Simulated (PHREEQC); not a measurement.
PHREEQC input (ion-association model, wateq4f.dat):

```
SOLUTION 1
  temp 61
  units mol/kgw
  pH 7 charge
  S(6) 0.057
  Fe(2) 0.057
  Cl 0.28055
  Ni 0.14
END
```

Output (species under 1e-10 mol/kgw left out):

```
Initial solution 1.

-----------------------------Solution composition------------------------------

	Elements           Molality       Moles

	Cl                2.805e-01   2.805e-01
	Fe(2)             5.700e-02   5.700e-02
	Ni                1.400e-01   1.400e-01
	S(6)              5.700e-02   5.700e-02

----------------------------Description of solution----------------------------

                                       pH  =   3.729      Charge balance
                                       pe  =   4.000
                        Activity of water  =   0.992
                 Ionic strength (mol/kgw)  =   4.547e-01
                       Mass of water (kg)  =   1.000e+00
                 Total alkalinity (eq/kg)  =  -5.500e-04
                       Temperature (°C)  =  61.00
                  Electrical balance (eq)  =  -6.030e-13
 Percent error, 100*(Cat-|An|)/(Cat+|An|)  =  -0.00
                               Iterations  =   8
                                  Total H  = 1.110130e+02
                                  Total O  = 5.573422e+01

----------------------------Distribution of species----------------------------

                                               Log       Log       Log    mole V
   Species          Molality    Activity  Molality  Activity     Gamma  cm³/mol

   H+              2.470e-04   1.866e-04    -3.607    -3.729    -0.122      0.00
   OH-             8.363e-10   5.203e-10    -9.078    -9.284    -0.206     (0)
   H2O             5.551e+01   9.920e-01     1.744    -0.003     0.000     18.33
Cl            2.805e-01
   Cl-             2.526e-01   1.596e-01    -0.598    -0.797    -0.199     (0)
   NiCl+           1.416e-02   1.012e-02    -1.849    -1.995    -0.146     (0)
   NiCl2           5.284e-03   5.867e-03    -2.277    -2.232     0.045     (0)
   FeCl+           3.258e-03   2.186e-03    -2.487    -2.660    -0.173     (0)
Fe(2)         5.700e-02
   Fe+2            4.202e-02   9.921e-03    -1.377    -2.003    -0.627     (0)
   FeSO4           1.169e-02   1.298e-02    -1.932    -1.887     0.045     (0)
   FeCl+           3.258e-03   2.186e-03    -2.487    -2.660    -0.173     (0)
   FeHSO4+         2.995e-05   2.141e-05    -4.524    -4.669    -0.146     (0)
   FeOH+           2.741e-07   1.839e-07    -6.562    -6.735    -0.173     (0)
Ni            1.400e-01
   Ni+2            9.663e-02   2.525e-02    -1.015    -1.598    -0.583     (0)
   NiSO4           2.391e-02   2.655e-02    -1.621    -1.576     0.045     (0)
   NiCl+           1.416e-02   1.012e-02    -1.849    -1.995    -0.146     (0)
   NiCl2           5.284e-03   5.867e-03    -2.277    -2.232     0.045     (0)
   Ni(SO4)2-2      1.693e-05   4.425e-06    -4.771    -5.354    -0.583     (0)
   NiOH+           2.479e-07   1.773e-07    -6.606    -6.751    -0.146     (0)
S(6)          5.700e-02
   NiSO4           2.391e-02   2.655e-02    -1.621    -1.576     0.045     (0)
   SO4-2           2.105e-02   4.091e-03    -1.677    -2.388    -0.712     (0)
   FeSO4           1.169e-02   1.298e-02    -1.932    -1.887     0.045     (0)
   HSO4-           2.736e-04   1.795e-04    -3.563    -3.746    -0.183     (0)
   FeHSO4+         2.995e-05   2.141e-05    -4.524    -4.669    -0.146     (0)
   Ni(SO4)2-2      1.693e-05   4.425e-06    -4.771    -5.354    -0.583     (0)

------------------------------Saturation indices-------------------------------

  Phase               SI** log IAP   log K(334 K,   1 atm)

  Bunsenite        -4.70      5.86   10.56  NiO
  H2(g)           -15.46    -18.75   -3.29  H2
  H2O(g)           -0.68     -0.00    0.68  H2O
  Melanterite      -2.55     -4.42   -1.87  FeSO4:7H2O
  Morenosite       -1.88     -4.01   -2.13  NiSO4:7H2O
  Ni(OH)2          -7.35      5.85   13.20  Ni(OH)2
  Ni4(OH)6SO4     -18.43     13.57   32.00  Ni4(OH)6SO4
  O2(g)           -41.46    -44.53   -3.07  O2
  Retgersite       -2.05     -4.01   -1.95  NiSO4:6H2O

**For a gas, SI = log10(fugacity). Fugacity = pressure * phi / 1 atm.
  For ideal gases, phi = 1.
```

No solid was allowed to form. Away from 25 °C the constants follow the database's enthalpies or fits; those with neither stay at their 25 °C values. Rows of some solids may be left out of the saturation table. The pe isn't typed and stays at its default of 4, so the indices of metals, sulfur and redox gases mean little. Solids whose constants lack an enthalpy keep their 25 °C log K in the table.
